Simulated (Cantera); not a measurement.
# Equilibrium for sublimation and decomposition of ceramics: SiO₂ + C + H₂

A closed system holds: 1 mol SiO₂, 0.07 mol C, a varied amount of H₂, at 1330 Pa.

Method: chemical equilibrium by Gibbs-energy minimisation in Cantera with the NASA 1993 tables (ideal gas, pure condensed phases). Candidate condensed phases: C, C₆H₆, C₇H₈, C₈H₁₈, H₂O, Si, SiC, SiO₂; 123 gas species. Mutual solubility and eutectic melting of coexisting phases are not modelled. The tables hold silica as quartz up to 1696 K and as liquid above; real silica turns to tridymite and cristobalite and melts near 1996 K. The numbers say what is thermodynamically allowed, not how fast it happens.

**Question.** Map the stable condensed phases over T = 1448, 1523, 1598, 1673, 1748, 1823, 1898, 1973, 2048, 2123, 2198, 2273, 2348, 2423 K and n(H₂) in mol = 0.015, 0.021, 0.031, 0.044, 0.062, 0.089, 0.13.

**Answer.** 
```
T in K \ n(H₂) in mol
         0.015 0.021 0.031 0.044 0.062 0.089  0.13
   2423      A     A     A     A     A     A     A
   2348      A     A     A     A     A     A     A
   2273      A     A     A     A     A     A     A
   2198      A     A     A     A     A     A     A
   2123      A     A     A     A     A     A     A
   2048      A     A     A     A     A     A     A
   1973      A     A     A     A     A     A     A
   1898      A     A     A     A     A     A     A
   1823      A     A     A     A     A     A     A
   1748      A     A     A     A     A     A     A
   1673      B     B     B     B     B     B     A
   1598      B     B     B     B     B     B     B
   1523      B     B     B     B     B     B     B
   1448      C     B     B     B     B     B     B
```
A: SiO₂; B: SiC + SiO₂; C: C + SiC + SiO₂.
